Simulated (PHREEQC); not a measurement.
PHREEQC input (ion-association model, phreeqc.dat):

```
SOLUTION 1
  temp 25
  units mmol/kgw
  pH 7 charge
  F 29.604
  N(-3) 14
  Si 0.24
  B 0.041
  S(6) 7.7
END
```

Output (species under 1e-08 mol/kgw left out):

```
Initial solution 1.

-----------------------------Solution composition------------------------------

	Elements           Molality       Moles

	B                 4.100e-05   4.100e-05
	F                 2.960e-02   2.960e-02
	N(-3)             1.400e-02   1.400e-02
	S(6)              7.700e-03   7.700e-03
	Si                2.400e-04   2.400e-04

----------------------------Description of solution----------------------------

                                       pH  =   2.362      Charge balance
                                       pe  =   4.000
    Specific Conductance (µS/cm,  25°C)  = 3464
                        Density (g/cm³)  =   0.99792
                               Volume (L)  =   1.00368
                        Activity of water  =   0.999
                 Ionic strength (mol/kgw)  =   2.425e-02
                       Mass of water (kg)  =   1.000e+00
                 Total alkalinity (eq/kg)  =  -3.100e-02
                       Temperature (°C)  =  25.00
                  Electrical balance (eq)  =  -3.372e-15
 Percent error, 100*(Cat-|An|)/(Cat+|An|)  =  -0.00
                               Iterations  =  10
                                  Total H  = 1.110984e+02
                                  Total O  = 5.553702e+01

----------------------------Distribution of species----------------------------

                                               Log       Log       Log    mole V
   Species          Molality    Activity  Molality  Activity     Gamma  cm³/mol

   H+              4.920e-03   4.341e-03    -2.308    -2.362    -0.054      0.00
   H2O             5.551e+01   9.991e-01     1.744    -0.000     0.000     18.07
B             4.100e-05
   BF4-            4.031e-05   3.471e-05    -4.395    -4.460    -0.065     (0)
   BF3OH-          6.384e-07   5.496e-07    -6.195    -6.260    -0.065     (0)
   BF2(OH)2-       3.756e-08   3.234e-08    -7.425    -7.490    -0.065     (0)
   H3BO3           1.363e-08   1.371e-08    -7.865    -7.863     0.002     39.23
F             2.960e-02
   HF              2.310e-02   2.323e-02    -1.636    -1.634     0.002     12.50
   F-              4.166e-03   3.568e-03    -2.380    -2.448    -0.067     -1.20
   HF2-            3.693e-04   3.179e-04    -3.433    -3.498    -0.065     22.18
   SiF6-2          2.400e-04   1.340e-04    -3.620    -3.873    -0.253     43.04
   BF4-            4.031e-05   3.471e-05    -4.395    -4.460    -0.065     (0)
   BF3OH-          6.384e-07   5.496e-07    -6.195    -6.260    -0.065     (0)
   BF2(OH)2-       3.756e-08   3.234e-08    -7.425    -7.490    -0.065     (0)
N(-3)         1.400e-02
   NH4+            1.346e-02   1.145e-02    -1.871    -1.941    -0.070     18.06
   NH4SO4-         5.370e-04   4.624e-04    -3.270    -3.335    -0.065     37.79
S(6)          7.700e-03
   SO4-2           5.626e-03   3.135e-03    -2.250    -2.504    -0.254     14.98
   HSO4-           1.537e-03   1.323e-03    -2.813    -2.878    -0.065     40.39
   NH4SO4-         5.370e-04   4.624e-04    -3.270    -3.335    -0.065     37.79
Si            2.400e-04
   SiF6-2          2.400e-04   1.340e-04    -3.620    -3.873    -0.253     43.04

------------------------------Saturation indices-------------------------------

  Phase               SI** log IAP   log K(298 K,   1 atm)

  Chalcedony       -6.37     -9.92   -3.55  SiO2
  H2(g)           -12.77    -15.87   -3.10  H2
  H2O(g)           -1.50     -0.00    1.50  H2O
  NH3(g)          -10.62     -8.82    1.80  NH3
  O2(g)           -57.74    -60.63   -2.89  O2
  Quartz           -5.94     -9.92   -3.98  SiO2
  SiO2(a)          -7.21     -9.92   -2.71  SiO2

**For a gas, SI = log10(fugacity). Fugacity = pressure * phi / 1 atm.
  For ideal gases, phi = 1.
```

No solid was allowed to form. Species that the database lacks are ignored. SiF6-2 is the database's only silicon fluoride. Real BF4- forms and hydrolyses slowly; the run takes it at equilibrium. Rows of some solids may be left out of the saturation table. The pe isn't typed and stays at its default of 4, so the indices of metals, sulfur and redox gases mean little. The printed conductance leaves out ions that have no diffusion coefficient in the database.
